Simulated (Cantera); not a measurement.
## Ignition delay

Mixture: C2H4 : O2 : N2 = 1 : 2 : 8.8 (molar parts), equivalence ratio 1.5, at 1.00 atm, adiabatic and at constant pressure. Ignition delay is the time to a rise of 400 K.

Model: GRI-Mech 3.0 (53 species, 325 reactions), integrated in Cantera. GRI-Mech 3.0 was tuned for natural gas; its chemistry of ethylene as a main component is partial and can be far from experiment.

| T0 (K) | delay (ms) |
|---|---|
| 1198 | 0.566 |
| 1273 | 0.147 |
| 1348 | 0.0723 |
| 1423 | 0.0451 |
| 1498 | 0.0315 |
| 1573 | 0.0235 |
| 1648 | 0.0182 |

| Item | Result |
|---|---|
| apparent activation energy between 1498 and 1648 K | 75 kJ/mol |
